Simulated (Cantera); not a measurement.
A perfectly stirred reactor is fed with 0.249 % C2H6, 0.318 % O2, 99.4 % N2, at 500000 Pa; it is held at 1575 K, and followed from long to short residence time.

Detailed kinetics in Cantera: GRI-Mech 3.0 (53 species, 325 reactions).

Q: Predict: x(C2H6) at τ = 3.30 s; x(O2) at τ = 3.30 s; x(H2O) at τ = 3.30 s; x(CH3) at τ = 3.30 s; x(C2H6) at τ = 27.0 ms; x(O2) at τ = 27.0 ms; x(H2O) at τ = 27.0 ms; x(CH3) at τ = 27.0 ms.

A: 
```json
{
 "x(C2H6) at τ = 3.30 s": "7.34e-7",
 "x(O2) at τ = 3.30 s": "2.03e-5",
 "x(H2O) at τ = 3.30 s": "0.00265",
 "x(CH3) at τ = 3.30 s": "4.64e-6",
 "x(C2H6) at τ = 27.0 ms": "2.35e-5",
 "x(O2) at τ = 27.0 ms": "0.000375",
 "x(H2O) at τ = 27.0 ms": "0.00268",
 "x(CH3) at τ = 27.0 ms": "2.45e-5"
}
```
